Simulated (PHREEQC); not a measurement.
Part of a PHREEQC output (ion-association model, phreeqc.dat) (species under 1e-09 mol/kgw left out):

```
Initial solution 1.

-----------------------------Solution composition------------------------------

	Elements           Molality       Moles

	F                 9.920e-02   9.920e-02
	N(-3)             3.940e-02   3.940e-02
	Si                9.200e-03   9.200e-03

----------------------------Description of solution----------------------------

                                       pH  =   3.189      Charge balance
                                       pe  =   4.000
    Specific Conductance (µS/cm,  40°C)  = 5082
                        Density (g/cm³)  =   0.99367
                               Volume (L)  =   1.00926
                        Activity of water  =   0.998
                 Ionic strength (mol/kgw)  =   4.936e-02
                       Mass of water (kg)  =   1.000e+00
                 Total alkalinity (eq/kg)  =  -5.980e-02
                       Temperature (°C)  =  40.00
                  Electrical balance (eq)  =  -4.804e-12
 Percent error, 100*(Cat-|An|)/(Cat+|An|)  =  -0.00
                               Iterations  =  14
                                  Total H  = 1.111930e+02
                                  Total O  = 5.550622e+01

----------------------------Distribution of species----------------------------

                                               Log       Log       Log    mole V
   Species          Molality    Activity  Molality  Activity     Gamma  cm³/mol

   H+              7.605e-04   6.472e-04    -3.119    -3.189    -0.070      0.00
   H2O             5.551e+01   9.984e-01     1.744    -0.001     0.000     18.16
F             9.920e-02
   HF              2.051e-02   2.075e-02    -1.688    -1.683     0.005     13.06
   F-              2.004e-02   1.619e-02    -1.698    -1.791    -0.093     -1.13
   SiF6-2          9.200e-03   4.200e-03    -2.036    -2.377    -0.341     43.92
   HF2-            1.725e-03   1.410e-03    -2.763    -2.851    -0.088     22.72
N(-3)         3.940e-02
   NH4+            3.940e-02   3.141e-02    -1.405    -1.503    -0.098     18.41
   NH3             7.484e-08   7.570e-08    -7.126    -7.121     0.005     24.80
Si            9.200e-03
   SiF6-2          9.200e-03   4.200e-03    -2.036    -2.377    -0.341     43.92
   H4SiO4          3.214e-09   3.251e-09    -8.493    -8.488     0.005     51.03

------------------------------Saturation indices-------------------------------

  Phase               SI** log IAP   log K(313 K,   1 atm)

  Chalcedony       -5.10     -8.49   -3.39  SiO2
  H2(g)           -14.46    -17.59   -3.13  H2
  H2O(g)           -1.14     -0.00    1.14  H2O
  NH3(g)           -8.62     -7.12    1.50  NH3
  O2(g)           -49.61    -52.59   -2.98  O2
  Quartz           -4.72     -8.49   -3.77  SiO2
  SiO2(a)          -5.89     -8.49   -2.59  SiO2

**For a gas, SI = log10(fugacity). Fugacity = pressure * phi / 1 atm.
  For ideal gases, phi = 1.
```

What share of the F does its main species hold, and what mean charge does dissolved F carry?

SiF6-2 holds 56 % of the F; over all its species the charge per F is -0.40.

This is a speciation only: nothing precipitates in the calculation. Away from 25 °C the constants follow the database's enthalpies or fits; those with neither stay at their 25 °C values. SiF6-2 is the database's only silicon fluoride. Rows of some solids may be left out of the saturation table. The pe isn't typed and stays at its default of 4, so the indices of metals, sulfur and redox gases mean little. The printed conductance leaves out ions that have no diffusion coefficient in the database. Solids whose constants lack an enthalpy keep their 25 °C log K in the table.
